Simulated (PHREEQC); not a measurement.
A solution holds 0.0023 mol PbCl2, 0.0064 mol KBr and 0.0046 mol Zn(NO3)2 per kg of water, at 25 °C. Closed to the air; pH follows from the charge balance.

All values are PHREEQC results (ion-association model, wateq4f.dat), not measurements.

**Question.** Give the saturation index SI = log(IAP/K) of Cotunnite (PbCl2), Pb(OH)2 (Pb(OH)2), Litharge (PbO), Zn(OH)2-e (Zn(OH)2), Zincite(c) (ZnO), Zn(OH)2-a (Zn(OH)2), before anything precipitates. Which could form?

**Answer.** Cotunnite -3.12; Pb(OH)2 -0.55; Litharge -5.12; Zn(OH)2-e -3.45; Zincite(c) -3.09; Zn(OH)2-a -4.40. All of them are undersaturated. (pH 5.32.)

A positive SI says that a solid can form, not how fast.
